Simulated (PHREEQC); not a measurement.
PHREEQC input (ion-association model, phreeqc.dat):

```
SOLUTION 1
  temp 25
  units mol/kgw
  pH 7 charge
  Br 0.162
  Sr 0.081
END
```

Output (species under 1e-12 mol/kgw left out):

```
Initial solution 1.

-----------------------------Solution composition------------------------------

	Elements           Molality       Moles

	Br                1.620e-01   1.620e-01
	Sr                8.100e-02   8.100e-02

----------------------------Description of solution----------------------------

                                       pH  =   6.945      Charge balance
                                       pe  =   4.000
    Specific Conductance (µS/cm,  25°C)  = 15250
                        Density (g/cm³)  =   1.01432
                               Volume (L)  =   1.00564
                        Activity of water  =   0.996
                 Ionic strength (mol/kgw)  =   2.430e-01
                       Mass of water (kg)  =   1.000e+00
                 Total alkalinity (eq/kg)  =  -1.557e-17
                       Temperature (°C)  =  25.00
                  Electrical balance (eq)  =  -3.172e-12
 Percent error, 100*(Cat-|An|)/(Cat+|An|)  =  -0.00
                               Iterations  =   4
                                  Total H  = 1.110124e+02
                                  Total O  = 5.550622e+01

----------------------------Distribution of species----------------------------

                                               Log       Log       Log    mole V
   Species          Molality    Activity  Molality  Activity     Gamma  cm³/mol

   H+              1.438e-07   1.136e-07    -6.842    -6.945    -0.102      0.00
   OH-             1.284e-07   8.874e-08    -6.891    -7.052    -0.160     -3.41
   H2O             5.551e+01   9.959e-01     1.744    -0.002     0.000     18.07
Br            1.620e-01
   Br-             1.620e-01   1.097e-01    -0.790    -0.960    -0.169     24.97
Sr            8.100e-02
   Sr+2            8.100e-02   2.482e-02    -1.092    -1.605    -0.514    -16.89
   SrOH+           1.537e-08   1.116e-08    -7.813    -7.952    -0.139     (0)

------------------------------Saturation indices-------------------------------

  Phase               SI** log IAP   log K(298 K,   1 atm)

  H2(g)           -21.94    -25.04   -3.10  H2
  H2O(g)           -1.50     -0.00    1.50  H2O
  O2(g)           -39.41    -42.30   -2.89  O2

**For a gas, SI = log10(fugacity). Fugacity = pressure * phi / 1 atm.
  For ideal gases, phi = 1.
```

This is a speciation only: nothing precipitates in the calculation. Complexes and solids missing from the database can't appear. Rows of some solids may be left out of the saturation table. The pe isn't typed and stays at its default of 4, so the indices of metals, sulfur and redox gases mean little.
